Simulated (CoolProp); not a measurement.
A simple Rankine cycle with acetone: condensing at 305.15 K, boiler at 2.7 MPa, turbine inlet 476.8 K, turbine efficiency 0.65, pump efficiency 0.8, no recuperator. Each further row changes one setting.

Model: reference Helmholtz-energy equation of state, Lemmon 2006, in CoolProp. It is a short technical equation, of lower accuracy than the large ones.

```csv
case,thermal efficiency (%),net work (kJ/kg),heat in (kJ/kg),turbine exit temperature (K),volume ratio over the turbine
as stated,17.3,120,695,338.3,73.5
turbine inlet 496.8 K,17.8,134,753,368.1,68.1
condensing temperature 297.15 K,18.1,129,712,331.4,101
boiler pressure 1.89 MPa,16.7,124,738,364.8,45.2
turbine efficiency 0.55,14.5,101,695,351.3,76.6
```
